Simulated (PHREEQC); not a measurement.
PHREEQC input (ion-association model, wateq4f.dat):

```
SOLUTION 1
  temp 25
  units mol/kgw
  pH 7 charge
  Cl 0.46332
  Fe(3) 0.081
  Ca 0.00016
  S(6) 0.00037
  Na 0.00074
END
```

Output (species under 1e-12 mol/kgw left out):

```
Initial solution 1.

-----------------------------Solution composition------------------------------

	Elements           Molality       Moles

	Ca                1.600e-04   1.600e-04
	Cl                4.633e-01   4.633e-01
	Fe(3)             8.100e-02   8.100e-02
	Na                7.400e-04   7.400e-04
	S(6)              3.700e-04   3.700e-04

----------------------------Description of solution----------------------------

                                       pH  =   0.773      Charge balance
                                       pe  =   4.000
                        Activity of water  =   0.988
                 Ionic strength (mol/kgw)  =   4.784e-01
                       Mass of water (kg)  =   1.000e+00
                 Total alkalinity (eq/kg)  =  -3.820e-01
                       Temperature (°C)  =  25.00
                  Electrical balance (eq)  =   4.037e-14
 Percent error, 100*(Cat-|An|)/(Cat+|An|)  =   0.00
                               Iterations  =  20
                                  Total H  = 1.112330e+02
                                  Total O  = 5.550797e+01

----------------------------Distribution of species----------------------------

                                               Log       Log       Log    mole V
   Species          Molality    Activity  Molality  Activity     Gamma  cm³/mol

   H+              2.200e-01   1.685e-01    -0.658    -0.773    -0.116      0.00
   H2O             5.551e+01   9.884e-01     1.744    -0.005     0.000     18.07
Ca            1.600e-04
   Ca+2            1.599e-04   4.190e-05    -3.796    -4.378    -0.582     (0)
   CaHSO4+         5.446e-08   3.988e-08    -7.264    -7.399    -0.135     (0)
   CaSO4           3.618e-08   4.039e-08    -7.442    -7.394     0.048     (0)
Cl            4.633e-01
   Cl-             3.820e-01   2.470e-01    -0.418    -0.607    -0.189     (0)
   FeCl+2          4.856e-02   1.061e-02    -1.314    -1.974    -0.661     (0)
   FeCl2+          1.599e-02   1.171e-02    -1.796    -1.932    -0.135     (0)
   FeCl3           2.590e-04   2.892e-04    -3.587    -3.539     0.048     (0)
Fe(3)         8.100e-02
   FeCl+2          4.856e-02   1.061e-02    -1.314    -1.974    -0.661     (0)
   FeCl2+          1.599e-02   1.171e-02    -1.796    -1.932    -0.135     (0)
   Fe+3            1.569e-02   1.422e-03    -1.804    -2.847    -1.043     (0)
   FeCl3           2.590e-04   2.892e-04    -3.587    -3.539     0.048     (0)
   FeOH+2          2.465e-04   5.386e-05    -3.608    -4.269    -0.661     (0)
   FeHSO4+2        1.183e-04   3.400e-05    -3.927    -4.469    -0.541     (0)
   FeSO4+          1.102e-04   7.535e-05    -3.958    -4.123    -0.165     (0)
   Fe2(OH)2+4      1.142e-05   7.807e-08    -4.942    -7.107    -2.165     (0)
   Fe(OH)2+        1.506e-07   1.046e-07    -6.822    -6.980    -0.158     (0)
   Fe(SO4)2-       1.088e-08   7.965e-09    -7.963    -8.099    -0.135     (0)
   Fe3(OH)4+5      4.124e-09   1.706e-12    -8.385   -11.768    -3.383     (0)
Na            7.400e-04
   Na+             7.400e-04   5.252e-04    -3.131    -3.280    -0.149     (0)
   NaSO4-          1.832e-08   1.272e-08    -7.737    -7.896    -0.158     (0)
S(6)          3.700e-04
   HSO4-           1.183e-04   7.916e-05    -3.927    -4.101    -0.174     (0)
   FeHSO4+2        1.183e-04   3.400e-05    -3.927    -4.469    -0.541     (0)
   FeSO4+          1.102e-04   7.535e-05    -3.958    -4.123    -0.165     (0)
   SO4-2           2.311e-05   4.832e-06    -4.636    -5.316    -0.680     (0)
   CaHSO4+         5.446e-08   3.988e-08    -7.264    -7.399    -0.135     (0)
   CaSO4           3.618e-08   4.039e-08    -7.442    -7.394     0.048     (0)
   NaSO4-          1.832e-08   1.272e-08    -7.737    -7.896    -0.158     (0)
   Fe(SO4)2-       1.088e-08   7.965e-09    -7.963    -8.099    -0.135     (0)

------------------------------Saturation indices-------------------------------

  Phase               SI** log IAP   log K(298 K,   1 atm)

  Fe(OH)2.7Cl.3     2.09     -0.95   -3.04  Fe(OH)2.7Cl0.3
  Fe(OH)3(a)       -5.43     -0.54    4.89  Fe(OH)3
  Goethite          0.46     -0.54   -1.00  FeOOH
  Gypsum           -5.12     -9.70   -4.58  CaSO4:2H2O
  H2(g)            -9.55    -12.70   -3.15  H2
  H2O(g)           -1.52     -0.01    1.51  H2O
  Halite           -5.47     -3.89    1.58  NaCl
  Hematite          2.94     -1.07   -4.01  Fe2O3
  Jarosite-Na     -12.56    -17.84   -5.28  NaFe3(SO4)2(OH)6
  JarositeH        -9.95    -15.34   -5.39  (H3O)Fe3(SO4)2(OH)6
  Maghemite        -7.46     -1.07    6.39  Fe2O3
  Mirabilite      -10.81    -11.93   -1.11  Na2SO4:10H2O
  O2(g)           -64.10    -67.00   -2.89  O2
  Portlandite     -25.64     -2.84   22.80  Ca(OH)2
  Thenardite      -11.70    -11.88   -0.18  Na2SO4

**For a gas, SI = log10(fugacity). Fugacity = pressure * phi / 1 atm.
  For ideal gases, phi = 1.
```

Precipitation was switched off in this run. Saturation is exceeded, for instance for Hematite (slow to form), Goethite (slow to form); the values hold only as long as no solid forms. Rows of some solids may be left out of the saturation table. The pe isn't typed and stays at its default of 4, so the indices of metals, sulfur and redox gases mean little.
